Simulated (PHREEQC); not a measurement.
PHREEQC input (ion-association model, phreeqc.dat):

```
SOLUTION 1
  temp 25
  units mol/kgw
  pH 7 charge
  Cl 0.05036
  Zn 0.00018
END
```

Output (species under 1e-10 mol/kgw left out):

```
Initial solution 1.

-----------------------------Solution composition------------------------------

	Elements           Molality       Moles

	Cl                5.036e-02   5.036e-02
	Zn                1.800e-04   1.800e-04

----------------------------Description of solution----------------------------

                                       pH  =   1.370      Charge balance
                                       pe  =   4.000
    Specific Conductance (µS/cm,  25°C)  = 18561
                        Density (g/cm³)  =   0.99797
                               Volume (L)  =   1.00388
                        Activity of water  =   0.998
                 Ionic strength (mol/kgw)  =   5.052e-02
                       Mass of water (kg)  =   1.000e+00
                 Total alkalinity (eq/kg)  =  -5.000e-02
                       Temperature (°C)  =  25.00
                  Electrical balance (eq)  =   1.474e-15
 Percent error, 100*(Cat-|An|)/(Cat+|An|)  =   0.00
                               Iterations  =   8
                                  Total H  = 1.110624e+02
                                  Total O  = 5.550622e+01

----------------------------Distribution of species----------------------------

                                               Log       Log       Log    mole V
   Species          Molality    Activity  Molality  Activity     Gamma  cm³/mol

   H+              5.000e-02   4.267e-02    -1.301    -1.370    -0.069      0.00
   H2O             5.551e+01   9.983e-01     1.744    -0.001     0.000     18.07
Cl            5.036e-02
   Cl-             5.035e-02   4.097e-02    -1.298    -1.388    -0.090     18.25
   ZnCl+           1.057e-05   8.621e-06    -4.976    -5.064    -0.088    -13.95
   ZnCl2           3.655e-07   3.698e-07    -6.437    -6.432     0.005    102.03
   ZnCl3-          2.084e-08   1.700e-08    -7.681    -7.770    -0.088     16.78
   ZnCl4-2         7.547e-10   3.490e-10    -9.122    -9.457    -0.335    146.05
Zn            1.800e-04
   Zn+2            1.690e-04   7.818e-05    -3.772    -4.107    -0.335    -24.85
   ZnCl+           1.057e-05   8.621e-06    -4.976    -5.064    -0.088    -13.95
   ZnCl2           3.655e-07   3.698e-07    -6.437    -6.432     0.005    102.03
   ZnCl3-          2.084e-08   1.700e-08    -7.681    -7.770    -0.088     16.78
   ZnCl4-2         7.547e-10   3.490e-10    -9.122    -9.457    -0.335    146.05

------------------------------Saturation indices-------------------------------

  Phase               SI** log IAP   log K(298 K,   1 atm)

  H2(g)           -10.79    -13.89   -3.10  H2
  H2O(g)           -1.50     -0.00    1.50  H2O
  O2(g)           -61.71    -64.60   -2.89  O2
  Zn(OH)2(e)      -12.87     -1.37   11.50  Zn(OH)2

**For a gas, SI = log10(fugacity). Fugacity = pressure * phi / 1 atm.
  For ideal gases, phi = 1.
```

This is a speciation only: nothing precipitates in the calculation. Species that the database lacks are ignored. Rows of some solids may be left out of the saturation table. The pe isn't typed and stays at its default of 4, so the indices of metals, sulfur and redox gases mean little.
